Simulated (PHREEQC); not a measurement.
Solution (25 °C): 2.5 mmol/kgw HF and 94 mmol/kgw (NH4)2SiF6. Closed to the air; pH follows from the charge balance.

Model: ion-association model, phreeqc.dat, run in PHREEQC.

Problem. Give the saturation index SI = log(IAP/K) of Chalcedony (SiO2), Quartz (SiO2), SiO2(a) (SiO2), before anything precipitates. Which could form?

Solution. Chalcedony +0.22; Quartz +0.65; SiO2(a) -0.62. Supersaturated: Chalcedony, Quartz. (pH 2.92.)

SiF6-2 is the database's only silicon fluoride.
